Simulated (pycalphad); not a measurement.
All values are pycalphad results on the COST 507 light-alloy database (1999) (1 atm), not direct measurements. No gas phase is included, though pure Mn would boil below 2077 °C. The database dates from 1999; later assessments differ in places, in temperatures and in the compounds included. Diffusion is slow at the low end, where real alloys seldom reach equilibrium.

# Si-58.52Mn (wt.%): equilibrium cooling sequence

| T (°C) | phases above | phases below |
|---|---|---|
| 1225.8 | LIQUID | LIQUID + MNSI |
| 1150.2 | LIQUID + MNSI | MN11SI19 + MNSI |

Changes were sought between steps of 50 K, so a narrower field can be missed.

Database names, with the compositions (at.%) that they take in these runs: MNSI: Si 50 Mn 50; MN11SI19: Si 63 Mn 37.
